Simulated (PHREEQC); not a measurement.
PHREEQC input (ion-association model, phreeqc.dat):

```
SOLUTION 1
  temp 25
  units mg/kgw
  pH 1.95
  pe 9.2
  Na 611
  K 0.154
  Ca 93.9
  Mg 124
  Cl 527
  S(6) 2510 as SO4
  Fe(3) 68.4
  Zn 33.7
END
```

Output (species under 1e-08 mol/kgw left out):

```
Initial solution 1.

-----------------------------Solution composition------------------------------

	Elements           Molality       Moles

	Ca                2.343e-03   2.343e-03
	Cl                1.486e-02   1.486e-02
	Fe(3)             1.225e-03   1.225e-03
	K                 3.938e-06   3.938e-06
	Mg                5.100e-03   5.100e-03
	Na                2.658e-02   2.658e-02
	S(6)              2.613e-02   2.613e-02
	Zn                5.155e-04   5.155e-04

----------------------------Description of solution----------------------------

                                       pH  =   1.950
                                       pe  =   9.200
    Specific Conductance (µS/cm,  25°C)  = 8400
                        Density (g/cm³)  =   1.00033
                               Volume (L)  =   1.00366
                        Activity of water  =   0.999
                 Ionic strength (mol/kgw)  =   6.971e-02
                       Mass of water (kg)  =   1.000e+00
                 Total alkalinity (eq/kg)  =  -2.363e-02
                       Temperature (°C)  =  25.00
                  Electrical balance (eq)  =   2.317e-04
 Percent error, 100*(Cat-|An|)/(Cat+|An|)  =   0.23
                               Iterations  =   7
                                  Total H  = 1.110336e+02
                                  Total O  = 5.561075e+01

----------------------------Distribution of species----------------------------

                                               Log       Log       Log    mole V
   Species          Molality    Activity  Molality  Activity     Gamma  cm³/mol

   H+              1.335e-02   1.122e-02    -1.874    -1.950    -0.076      0.00
   H2O             5.551e+01   9.986e-01     1.744    -0.001     0.000     18.07
Ca            2.343e-03
   Ca+2            1.594e-03   6.891e-04    -2.797    -3.162    -0.364    -17.54
   CaSO4           6.847e-04   6.958e-04    -3.164    -3.158     0.007      7.50
   CaHSO4+         6.399e-05   5.132e-05    -4.194    -4.290    -0.096     (0)
Cl            1.486e-02
   Cl-             1.485e-02   1.176e-02    -1.828    -1.930    -0.101     18.29
   FeCl+2          1.049e-05   4.416e-06    -4.979    -5.355    -0.376     (0)
   ZnCl+           5.303e-06   4.213e-06    -5.275    -5.375    -0.100    -13.99
   FeCl2+          2.880e-07   2.320e-07    -6.541    -6.635    -0.094     (0)
   ZnCl2           5.105e-08   5.188e-08    -7.292    -7.285     0.007    102.03
Fe(3)         1.225e-03
   FeSO4+          9.609e-04   7.740e-04    -3.017    -3.111    -0.094     (0)
   Fe(SO4)2-       1.199e-04   9.615e-05    -3.921    -4.017    -0.096     (0)
   Fe+3            5.960e-05   1.243e-05    -4.225    -4.905    -0.681     (0)
   FeHSO4+2        5.624e-05   2.326e-05    -4.250    -4.633    -0.383     (0)
   FeOH+2          1.697e-05   7.144e-06    -4.770    -5.146    -0.376     (0)
   FeCl+2          1.049e-05   4.416e-06    -4.979    -5.355    -0.376     (0)
   FeCl2+          2.880e-07   2.320e-07    -6.541    -6.635    -0.094     (0)
   Fe(OH)2+        2.600e-07   2.105e-07    -6.585    -6.677    -0.092     (0)
   Fe2(OH)2+4      4.697e-08   1.374e-09    -7.328    -8.862    -1.534     (0)
K             3.938e-06
   K+              3.791e-06   2.996e-06    -5.421    -5.524    -0.102      9.20
   KSO4-           1.476e-07   1.195e-07    -6.831    -6.923    -0.092     34.32
Mg            5.100e-03
   Mg+2            3.220e-03   1.436e-03    -2.492    -2.843    -0.351    -21.23
   MgSO4           1.881e-03   1.911e-03    -2.726    -2.719     0.007      5.84
Na            2.658e-02
   Na+             2.585e-02   2.083e-02    -1.588    -1.681    -0.094     -1.16
   NaSO4-          7.320e-04   5.926e-04    -3.135    -3.227    -0.092     15.82
S(6)          2.613e-02
   SO4-2           1.357e-02   5.678e-03    -1.867    -2.246    -0.379     15.39
   HSO4-           7.723e-03   6.194e-03    -2.112    -2.208    -0.096     40.49
   MgSO4           1.881e-03   1.911e-03    -2.726    -2.719     0.007      5.84
   FeSO4+          9.609e-04   7.740e-04    -3.017    -3.111    -0.094     (0)
   NaSO4-          7.320e-04   5.926e-04    -3.135    -3.227    -0.092     15.82
   CaSO4           6.847e-04   6.958e-04    -3.164    -3.158     0.007      7.50
   ZnSO4           1.743e-04   1.771e-04    -3.759    -3.752     0.007     21.71
   Fe(SO4)2-       1.199e-04   9.615e-05    -3.921    -4.017    -0.096     (0)
   CaHSO4+         6.399e-05   5.132e-05    -4.194    -4.290    -0.096     (0)
   FeHSO4+2        5.624e-05   2.326e-05    -4.250    -4.633    -0.383     (0)
   Zn(SO4)2-2      1.977e-05   8.174e-06    -4.704    -5.088    -0.383    -11.75
   KSO4-           1.476e-07   1.195e-07    -6.831    -6.923    -0.092     34.32
Zn            5.155e-04
   Zn+2            3.161e-04   1.331e-04    -3.500    -3.876    -0.376    -24.77
   ZnSO4           1.743e-04   1.771e-04    -3.759    -3.752     0.007     21.71
   Zn(SO4)2-2      1.977e-05   8.174e-06    -4.704    -5.088    -0.383    -11.75
   ZnCl+           5.303e-06   4.213e-06    -5.275    -5.375    -0.100    -13.99
   ZnCl2           5.105e-08   5.188e-08    -7.292    -7.285     0.007    102.03

------------------------------Saturation indices-------------------------------

  Phase               SI** log IAP   log K(298 K,   1 atm)

  Fe(OH)3(a)       -3.95      0.94    4.89  Fe(OH)3
  Goethite          1.94      0.94   -1.00  FeOOH
  Gypsum           -0.83     -5.41   -4.58  CaSO4:2H2O
  H2(g)           -22.35    -25.45   -3.10  H2
  H2O(g)           -1.50     -0.00    1.50  H2O
  Halite           -5.18     -3.61    1.57  NaCl
  Hematite          5.90      1.89   -4.01  Fe2O3
  Jarosite-K       -3.83    -13.04   -9.21  KFe3(SO4)2(OH)6
  O2(g)           -38.59    -41.48   -2.89  O2
  Sylvite          -8.35     -7.45    0.90  KCl
  Zn(OH)2(e)      -11.48      0.02   11.50  Zn(OH)2

**For a gas, SI = log10(fugacity). Fugacity = pressure * phi / 1 atm.
  For ideal gases, phi = 1.
```

This is a speciation only: nothing precipitates in the calculation. The solution is supersaturated, for example in Hematite (slow to form), Goethite (slow to form), so a real one may precipitate; this is no full list. Rows of some solids may be left out of the saturation table.
